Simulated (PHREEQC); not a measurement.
Part of a PHREEQC output (ion-association model, wateq4f.dat) (species under 1e-09 mol/kgw left out):

```
Initial solution 1.

-----------------------------Solution composition------------------------------

	Elements           Molality       Moles

	B                 5.100e-02   5.100e-02
	Cu(2)             2.600e-03   2.600e-03
	F                 2.040e-01   2.040e-01
	S(6)              2.600e-03   2.600e-03

----------------------------Description of solution----------------------------

                                       pH  =   1.398      Charge balance
                                       pe  =   4.000
                        Activity of water  =   0.998
                 Ionic strength (mol/kgw)  =   5.537e-02
                       Mass of water (kg)  =   1.000e+00
                 Total alkalinity (eq/kg)  =  -2.040e-01
                       Temperature (°C)  =  25.00
                  Electrical balance (eq)  =  -1.869e-13
 Percent error, 100*(Cat-|An|)/(Cat+|An|)  =  -0.00
                               Iterations  =  10
                                  Total H  = 1.110823e+02
                                  Total O  = 5.552603e+01

----------------------------Distribution of species----------------------------

                                               Log       Log       Log    mole V
   Species          Molality    Activity  Molality  Activity     Gamma  cm³/mol

   H+              4.704e-02   3.996e-02    -1.328    -1.398    -0.071      0.00
   H2O             5.551e+01   9.980e-01     1.744    -0.001     0.000     18.07
B             5.100e-02
   BF4-            4.677e-02   3.710e-02    -1.330    -1.431    -0.101     (0)
   H3BO3           2.497e-03   2.529e-03    -2.603    -2.597     0.006     (0)
   BF3OH-          1.541e-03   1.222e-03    -2.812    -2.913    -0.101     (0)
   BF2(OH)2-       1.886e-04   1.496e-04    -3.724    -3.825    -0.101     (0)
   BF(OH)3-        2.362e-07   1.874e-07    -6.627    -6.727    -0.101     (0)
Cu(2)         2.600e-03
   Cu+2            2.510e-03   1.179e-03    -2.600    -2.928    -0.328     (0)
   CuSO4           8.541e-05   8.650e-05    -4.069    -4.063     0.006     (0)
   CuF+            4.899e-06   3.994e-06    -5.310    -5.399    -0.089     (0)
F             2.040e-01
   BF4-            4.677e-02   3.710e-02    -1.330    -1.431    -0.101     (0)
   HF              1.101e-02   1.115e-02    -1.958    -1.953     0.006     (0)
   BF3OH-          1.541e-03   1.222e-03    -2.812    -2.913    -0.101     (0)
   H2F2            3.201e-04   3.242e-04    -3.495    -3.489     0.006     (0)
   F-              2.313e-04   1.861e-04    -3.636    -3.730    -0.094     (0)
   BF2(OH)2-       1.886e-04   1.496e-04    -3.724    -3.825    -0.101     (0)
   HF2-            9.899e-06   7.964e-06    -5.004    -5.099    -0.094     (0)
   CuF+            4.899e-06   3.994e-06    -5.310    -5.399    -0.089     (0)
   BF(OH)3-        2.362e-07   1.874e-07    -6.627    -6.727    -0.101     (0)
S(6)          2.600e-03
   HSO4-           1.713e-03   1.396e-03    -2.766    -2.855    -0.089     (0)
   SO4-2           8.013e-04   3.592e-04    -3.096    -3.445    -0.348     (0)
   CuSO4           8.541e-05   8.650e-05    -4.069    -4.063     0.006     (0)

------------------------------Saturation indices-------------------------------

  Phase               SI** log IAP   log K(298 K,   1 atm)

  Antlerite       -14.93     -6.64    8.29  Cu3(OH)4SO4
  Brochantite     -22.11     -6.77   15.34  Cu4(OH)6SO4
  Chalcanthite     -3.74     -6.38   -2.64  CuSO4:5H2O
  Cu(OH)2          -8.77     -0.13    8.64  Cu(OH)2
  CuF2             -9.77    -10.39   -0.62  CuF2
  CuF2:2H2O        -5.84    -10.39   -4.55  CuF2:2H2O
  CuOCuSO4        -18.04     -6.51   11.53  CuO:CuSO4
  CuSO4            -9.38     -6.37    3.01  CuSO4
  H2(g)           -10.80    -13.95   -3.15  H2
  H2O(g)           -1.51     -0.00    1.51  H2O
  Langite         -23.56     -6.77   16.79  Cu4(OH)6SO4:H2O
  O2(g)           -61.60    -64.49   -2.89  O2
  Tenorite         -7.75     -0.13    7.62  CuO

**For a gas, SI = log10(fugacity). Fugacity = pressure * phi / 1 atm.
  For ideal gases, phi = 1.
```

What share of the S does its main species hold, and what mean charge does dissolved S carry?

HSO4- holds 66 % of the S; over all its species the charge per S is -1.28.

This is a speciation only: nothing precipitates in the calculation. Real BF4- forms and hydrolyses slowly; the run takes it at equilibrium. Rows of some solids may be left out of the saturation table. The pe isn't typed and stays at its default of 4, so the indices of metals, sulfur and redox gases mean little.
